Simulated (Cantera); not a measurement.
A perfectly stirred reactor is fed with 2.69 % C2H6, 20.5 % O2, 76.9 % N2, at 270 Torr; it is adiabatic with a 373 K inlet, and is followed from long to short residence time, starting on the burning branch (τ in s: 0.47, 0.19, 0.073, 0.028, 0.011, 0.0044, 0.0017, 0.00067, 0.00026, 0.0001, 4e-05, 1.6e-05).

Computed with Cantera and GRI-Mech 3.0 (53 species, 325 reactions).

One state of this run: T (K) = 1475; x C2H6 = 3.29e-6; x O2 = 0.109; x CH2 = 1.06e-8; x CH2CO = 4.33e-6; x CO = 0.000473. x: mole fraction; the columns are a selection and need not sum to one.

**Question.** Which value of τ (s) does it belong to?
A) 0.0044
B) 0.00026
C) 0.19
D) 0.073

**Answer.** C, 0.19
